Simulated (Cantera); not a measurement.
**Ignition delay**

Mixture: 8.93 % C₂H₄, 19.1 % O₂, 72.0 % N₂, equivalence ratio 1.4, at 1000000 Pa, adiabatic and at constant volume. Ignition delay is the time to a rise of 400 K.

Model: GRI-Mech 3.0 (53 species, 325 reactions), integrated in Cantera. GRI-Mech 3.0 was tuned for natural gas; its chemistry of ethylene as a main component is partial and can be far from experiment. Where the delays flatten at high temperature, the 400 K rule measures the pace of heat release, not the induction time.

```csv
T0 (K),delay (ms)
1300,0.0932
1375,0.0221
1450,0.00784
1525,0.00411
1600,0.00262
1675,0.00186
1750,0.00141
1825,0.00111
1900,0.000903
1975,0.000749
```

| Property | Value |
|---|---|
| apparent activation energy between 1825 and 1975 K | 79 kJ/mol |
